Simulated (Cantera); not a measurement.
Gas-phase reforming

A perfectly stirred reactor is fed with 46.7 % CH₄, 46.7 % CO₂, 6.54 % H₂, at 13300 Pa; it is held at 2048 K, and followed from long to short residence time.

Cantera simulation using GRI-Mech 3.0 (53 species, 325 reactions); the numbers are that mechanism's predictions, not measurements.

| τ (s) | x CH₄ | x CO₂ | x H₂ | x CH₂CO | x H₂O₂ |
|---|---|---|---|---|---|
| 14 | 0.000702 | 0.00140 | 0.506 | 5.23e-7 | <1e-12 |
| 4.0 | 0.00135 | 0.00270 | 0.499 | 1.37e-6 | <1e-12 |
| 1.1 | 0.00268 | 0.00542 | 0.486 | 4.08e-6 | <1e-12 |
| 0.32 | 0.00521 | 0.0108 | 0.461 | 1.24e-5 | 3.10e-12 |
| 0.093 | 0.0101 | 0.0217 | 0.419 | 3.64e-5 | 8.86e-12 |
| 0.026 | 0.0200 | 0.0456 | 0.361 | 9.20e-5 | 2.01e-11 |
| 0.0075 | 0.0422 | 0.0996 | 0.313 | 0.000149 | 2.57e-11 |
| 0.0021 | 0.0982 | 0.209 | 0.301 | 0.000120 | 1.43e-11 |
| 0.00061 | 0.202 | 0.333 | 0.265 | 4.76e-5 | 4.36e-12 |
x: mole fraction; the columns are a selection and need not sum to one.
